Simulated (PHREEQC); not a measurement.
Part of a PHREEQC output (ion-association model, wateq4f.dat) (species under 1e-09 mol/kgw left out):

```
Initial solution 1.

-----------------------------Solution composition------------------------------

	Elements           Molality       Moles

	C(4)              1.600e-05   1.600e-05
	Cl                1.400e-01   1.400e-01
	N(-3)             6.500e-03   6.500e-03
	Tma               1.400e-01   1.400e-01

----------------------------Description of solution----------------------------

                                       pH  =   9.910      Charge balance
                                       pe  =   4.000
                        Activity of water  =   0.995
                 Ionic strength (mol/kgw)  =   1.405e-01
                       Mass of water (kg)  =   1.000e+00
                 Total alkalinity (eq/kg)  =   6.500e-03
                       Total CO2 (mol/kg)  =   1.600e-05
                       Temperature (°C)  =  45.00
                  Electrical balance (eq)  =   2.418e-14
 Percent error, 100*(Cat-|An|)/(Cat+|An|)  =   0.00
                               Iterations  =   7
                                  Total H  = 1.110328e+02
                                  Total O  = 5.550670e+01

----------------------------Distribution of species----------------------------

                                               Log       Log       Log    mole V
   Species          Molality    Activity  Molality  Activity     Gamma  cm³/mol

   OH-             4.366e-04   3.176e-04    -3.360    -3.498    -0.138     (0)
   H2O             5.551e+01   9.951e-01     1.744    -0.002     0.000     18.19
C(4)          1.600e-05
   CO3-2           8.642e-06   2.897e-06    -5.063    -5.538    -0.475     (0)
   HCO3-           7.356e-06   5.598e-06    -5.133    -5.252    -0.119     (0)
   CO2             1.305e-09   1.348e-09    -8.884    -8.870     0.014     (0)
Cl            1.400e-01
   Cl-             1.400e-01   1.023e-01    -0.854    -0.990    -0.136     (0)
N(-3)         6.500e-03
   NH3             6.039e-03   6.039e-03    -2.219    -2.219     0.000     (0)
   NH4+            4.613e-04   3.483e-04    -3.336    -3.458    -0.122     (0)
Tma           1.400e-01
   Tma+            1.400e-01   1.032e-01    -0.854    -0.986    -0.132     (0)

------------------------------Saturation indices-------------------------------

  Phase               SI** log IAP   log K(318 K,   1 atm)

  CO2(g)           -7.20     -8.87   -1.67  CO2
  H2(g)           -27.82    -31.05   -3.23  H2
  H2O(g)           -1.03     -0.00    1.03  H2O
  NH3(g)           -3.61     -2.22    1.39  NH3
  O2(g)           -21.23    -24.23   -3.01  O2

**For a gas, SI = log10(fugacity). Fugacity = pressure * phi / 1 atm.
  For ideal gases, phi = 1.
```

### Question
What share of the N does its main species hold, and what mean charge does dissolved N carry?

### Answer
NH3 holds 93 % of the N; over all its species the charge per N is 0.07.

Precipitation was switched off in this run. (CH3)4N+ isn't in the database: it is added as a free cation with an ion size of 4 Å. Away from 25 °C the constants follow the database's enthalpies or fits; those with neither stay at their 25 °C values. Rows of some solids may be left out of the saturation table. The pe isn't typed and stays at its default of 4, so the indices of metals, sulfur and redox gases mean little. Solids whose constants lack an enthalpy keep their 25 °C log K in the table.
